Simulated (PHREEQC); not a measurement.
A solution holds 0.0024 mol/kgw CuCl2 and 6.1e-05 mol/kgw H2SO4, at 20 °C. Closed to the air; pH follows from the charge balance.

All values are PHREEQC results (ion-association model, wateq4f.dat), not measurements.

Question: Give the saturation index SI = log(IAP/K) of Tenorite (CuO), Cu(OH)2 (Cu(OH)2), before anything precipitates. Which could form?

Answer: Tenorite -2.69; Cu(OH)2 -3.71. All of them are undersaturated. (pH 3.95.)

A positive SI says that a solid can form, not how fast.
